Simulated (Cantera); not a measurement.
A Cantera script and its output.

```python
import numpy as np
import cantera as ct

gas = ct.Solution("gri30.yaml")


def delay(T, t_max=10):
    gas.TPX = T, 100000, {'C2H4': 1, 'O2': 5.66, 'N2': 21.3}
    reactor = ct.IdealGasReactor(gas, clone=False)
    net = ct.ReactorNet([reactor])
    net.rtol, net.atol = 1e-8, 1e-16
    while net.time < t_max:
        t_old, T_old = net.time, reactor.T
        net.step()
        if reactor.T > T + 400:  # ignition: a rise of 400 K
            return t_old + (T + 400 - T_old) / (reactor.T - T_old) * (net.time - t_old)
    return np.nan


taus = []
for T in [1173, 1273, 1373, 1473, 1573, 1673, 1773]:
    taus.append(delay(T))
    print(f"T0 = {T:6g} K   tau = {taus[-1]:.4e} s")
```

Result:

```
T0 =   1173 K   tau = 5.6659e-04 s
T0 =   1273 K   tau = 1.4256e-04 s
T0 =   1373 K   tau = 7.0786e-05 s
T0 =   1473 K   tau = 4.3131e-05 s
T0 =   1573 K   tau = 2.9055e-05 s
T0 =   1673 K   tau = 2.0800e-05 s
T0 =   1773 K   tau = 1.5511e-05 s
```

Model: GRI-Mech 3.0 (53 species, 325 reactions), integrated in Cantera. GRI-Mech 3.0 was tuned for natural gas; its chemistry of ethylene as a main component is partial and can be far from experiment.
